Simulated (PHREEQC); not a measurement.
PHREEQC input (ion-association model, phreeqc.dat):

```
SOLUTION 1
  temp 25
  units mol/kgw
  pH 7 charge
  S(6) 0.00341
  Cl 0.4
  Cu(2) 0.2
  C(4) 1 CO2(g) -1
END
```

Output (species under 1e-08 mol/kgw left out):

```
Initial solution 1.

-----------------------------Solution composition------------------------------

	Elements           Molality       Moles

	C(4)              3.026e-03   3.026e-03  Equilibrium with CO2(g)
	Cl                4.000e-01   4.000e-01
	Cu(2)             2.000e-01   2.000e-01
	S(6)              3.410e-03   3.410e-03

----------------------------Description of solution----------------------------

                                       pH  =   2.295      Charge balance
                                       pe  =   4.000
    Specific Conductance (µS/cm,  25°C)  = 29692
                        Density (g/cm³)  =   1.02130
                               Volume (L)  =   1.00593
                        Activity of water  =   0.990
                 Ionic strength (mol/kgw)  =   5.193e-01
                       Mass of water (kg)  =   1.000e+00
                 Total alkalinity (eq/kg)  =  -6.820e-03
                       Total CO2 (mol/kg)  =   3.026e-03
                       Temperature (°C)  =  25.00
                  Electrical balance (eq)  =   7.563e-13
 Percent error, 100*(Cat-|An|)/(Cat+|An|)  =   0.00
                               Iterations  =   9
                                  Total H  = 1.110193e+02
                                  Total O  = 5.552592e+01

----------------------------Distribution of species----------------------------

                                               Log       Log       Log    mole V
   Species          Molality    Activity  Molality  Activity     Gamma  cm³/mol

   H+              6.648e-03   5.073e-03    -2.177    -2.295    -0.117      0.00
   H2O             5.551e+01   9.903e-01     1.744    -0.004     0.000     18.07
C(4)          3.026e-03
   CO2             3.018e-03   3.401e-03    -2.520    -2.468     0.052     34.43
   CuHCO3+         7.860e-06   5.772e-06    -5.105    -5.239    -0.134     (0)
   HCO3-           4.281e-07   2.953e-07    -6.368    -6.530    -0.161     26.53
   (CO2)2          1.884e-07   2.123e-07    -6.725    -6.673     0.052     68.87
Cl            4.000e-01
   Cl-             3.572e-01   2.312e-01    -0.447    -0.636    -0.189     18.70
   CuCl+           3.748e-02   2.427e-02    -1.426    -1.615    -0.189      1.66
   CuCl2           2.674e-03   3.014e-03    -2.573    -2.521     0.052     31.02
   CuCl3-          3.818e-06   2.472e-06    -5.418    -5.607    -0.189     (0)
   CuCl4-2         1.350e-08   2.865e-09    -7.870    -8.543    -0.673     (0)
Cu(2)         2.000e-01
   Cu+2            1.579e-01   3.900e-02    -0.802    -1.409    -0.607    -25.42
   CuCl+           3.748e-02   2.427e-02    -1.426    -1.615    -0.189      1.66
   CuCl2           2.674e-03   3.014e-03    -2.573    -2.521     0.052     31.02
   CuSO4           1.900e-03   2.141e-03    -2.721    -2.669     0.052     13.09
   CuHCO3+         7.860e-06   5.772e-06    -5.105    -5.239    -0.134     (0)
   CuCl3-          3.818e-06   2.472e-06    -5.418    -5.607    -0.189     (0)
   CuOH+           1.176e-07   7.613e-08    -6.930    -7.118    -0.189     (0)
   CuCl4-2         1.350e-08   2.865e-09    -7.870    -8.543    -0.673     (0)
S(6)          3.410e-03
   CuSO4           1.900e-03   2.141e-03    -2.721    -2.669     0.052     13.09
   SO4-2           1.329e-03   2.689e-04    -2.876    -3.570    -0.694     17.11
   HSO4-           1.806e-04   1.326e-04    -3.743    -3.877    -0.134     40.88

------------------------------Saturation indices-------------------------------

  Phase               SI** log IAP   log K(298 K,   1 atm)

  CO2(g)           -1.00     -2.47   -1.47  CO2	 Pressure   0.1 atm, phi 0.999
  H2(g)           -12.64    -15.74   -3.10  H2
  H2O(g)           -1.51     -0.00    1.50  H2O
  O2(g)           -58.02    -60.91   -2.89  O2

**For a gas, SI = log10(fugacity). Fugacity = pressure * phi / 1 atm.
  For ideal gases, phi = 1.
```

No solid was allowed to form. Rows of some solids may be left out of the saturation table. The pe isn't typed and stays at its default of 4, so the indices of metals, sulfur and redox gases mean little. The printed conductance leaves out ions that have no diffusion coefficient in the database.
